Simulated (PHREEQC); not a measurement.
## Metal-bearing waste water

Dissolve 1.9 mmol/kgw Pb(NO3)2 and 0.79 mmol/kgw ZnCl2 at 25 °C. Closed to the air; pH follows from the charge balance.

Model: ion-association model, phreeqc.dat, run in PHREEQC.

Q: Give the saturation index SI = log(IAP/K) of Pb(OH)2 (Pb(OH)2), Zn(OH)2(e) (Zn(OH)2), before anything precipitates. Which could form?

A: Pb(OH)2 -0.48; Zn(OH)2(e) -4.17. All of them are undersaturated. (pH 5.29.)
